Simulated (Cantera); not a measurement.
Input: 1 mol acetone, 0.73 mol NH₃, 46 mol H₂, equilibrated at 0.400 bar.

Cantera equilibrium calculation (NASA polynomials, part measured and part estimated; ideal gas, pure solids and liquids). Candidate condensed phases: C, C₆H₆, C₇H₈, C₈H₁₈, H₂O; 136 gas species. The feed counts by its element totals alone. Equilibrium is a limit: real reactors are often held back by kinetics, nucleation or transport. All values below are at 1450 K.

Base state: H₂ 0.972, CO 0.0194, N₂ 0.00707, CH₄ 0.00125, HCN 6.08e-5, H₂O 1.89e-5, H 1.47e-5 (mole fractions); condensed: C(graphite).

Task: What changes in the equilibrium state with this change: NH₃ from 0.73 to 0.32 mol?

Result: 
```json
[
 {"species": "H₂", "before": "0.972", "after": "0.976"},
 {"species": "CO", "before": "0.0194", "after": "0.0198"},
 {"species": "N₂", "before": "0.00707", "after": "0.00314"},
 {"species": "HCN", "before": "6.08e-5", "after": "4.06e-5"},
 {"species": "H₂O", "before": "1.89e-5", "after": "1.92e-5"},
 {"species": "CH₄", "before": "0.00125", "after": "0.00126"},
 {"species": "C(graphite), mol", "before": "1.93", "after": "1.93"}
]
```
